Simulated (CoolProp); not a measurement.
A single-stage vapour-compression cycle with the fluid: evaporating at 239.15 K (dew point), condensing at 292.15 K (bubble point), superheat 8 K, subcooling 8 K, compressor efficiency 0.85, no pressure losses. The same conditions are run with several fluids, on thermodynamics alone (safety and materials aside).

The numbers come from the reference Helmholtz-energy equation of state of each fluid (hydrogen sulfide: Lemmon 2006; R407C: Lemmon 2003; cis-2-butene: Lemmon 2005; R1234yf: Lemmon 2022; R134a: Tillner-Roth 1994; hydrogen chloride: Thol 2018) in CoolProp. Blends and air are pseudo-pure fits.

```
fluid              cooling COP  pressure ratio  discharge temperature (K)  refrigerating effect (kJ/kg)  volumetric capacity (kJ/m³)
-----------------  -----------  --------------  -------------------------  ----------------------------  ---------------------------
hydrogen sulfide             …            5.31                      392.9                             …                         2440
R407C                     2.77            8.77                      339.1                           182                          912
cis-2-butene              3.36            9.55                      327.8                           364                          185
R1234yf                   3.17            6.96                      305.5                             …                          630
R134a                     3.24               …                      319.9                           169                            …
hydrogen chloride            …            4.38                      391.8                             …                         5680
```

Task: Some entries are withheld; supply them.

Result: 
- hydrogen sulfide, cooling COP: 3.09
- hydrogen sulfide, refrigerating effect (kJ/kg): 429
- R1234yf, refrigerating effect (kJ/kg): 133
- R134a, pressure ratio: 7.97
- R134a, volumetric capacity (kJ/m³): 601
- hydrogen chloride, cooling COP: 2.81
- hydrogen chloride, refrigerating effect (kJ/kg): 300
